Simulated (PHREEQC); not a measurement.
PHREEQC input (Pitzer model, pitzer.dat):

```
SOLUTION 1
  temp 17
  units mol/kgw
  pH 7 charge
  S(6) 0.18
  Na 0.36
END
```

Output:

```
Initial solution 1.

-----------------------------Solution composition------------------------------

	Elements           Molality       Moles

	Na                3.600e-01   3.600e-01
	S(6)              1.800e-01   1.800e-01

----------------------------Description of solution----------------------------

                                       pH  =   7.387      Charge balance
                                       pe  =   4.000
    Specific Conductance (µS/cm,  17°C)  = 22338
                        Density (g/cm³)  =   1.02158
                               Volume (L)  =   1.00390
                        Activity of water  =   0.993
                 Ionic strength (mol/kgw)  =   5.400e-01
                       Mass of water (kg)  =   1.000e+00
                 Total alkalinity (eq/kg)  =   7.064e-16
                       Temperature (°C)  =  17.00
                  Electrical balance (eq)  =  -2.280e-11
 Percent error, 100*(Cat-|An|)/(Cat+|An|)  =  -0.00
                               Iterations  =   7
                         Gamma iterations  =   3
                      Osmotic coefficient  =   0.75074
                         Density of water  =   0.99877
                                  Total H  = 1.110124e+02
                                  Total O  = 5.622622e+01

----------------------------Distribution of species----------------------------

                                                    MacInnes  MacInnes
                                MacInnes       Log       Log       Log    mole V
   Species          Molality    Activity  Molality  Activity     Gamma  cm³/mol

   OH-             2.042e-07   1.297e-07    -6.690    -6.887    -0.197     -3.29
   H+              7.493e-08   4.103e-08    -7.125    -7.387    -0.262      0.00
   H2O             5.551e+01   9.927e-01     1.744    -0.003     0.000     18.04
Na            3.600e-01
   Na+             3.600e-01   2.168e-01    -0.444    -0.664    -0.220     -1.01
S(6)          1.800e-01
   SO4-2           1.800e-01   2.670e-02    -0.745    -1.573    -0.829     16.89
   HSO4-           1.293e-07   8.383e-08    -6.888    -7.077    -0.188     40.23

------------------------------Saturation indices-------------------------------

  Phase               SI** log IAP   log K(290 K,   1 atm)

  H2O(g)           -1.72     -0.00    1.71  H2O
  Mirabilite       -1.33     -2.93   -1.61  Na2SO4:10H2O
  Thenardite       -2.64     -2.90   -0.26  Na2SO4

**For a gas, SI = log10(fugacity). Fugacity = pressure * phi / 1 atm.
  For ideal gases, phi = 1.
```

No solid was allowed to form. Rows of some solids may be left out of the saturation table. The pe isn't typed and stays at its default of 4, so the indices of metals, sulfur and redox gases mean little. Solids whose constants lack an enthalpy keep their 25 °C log K in the table.
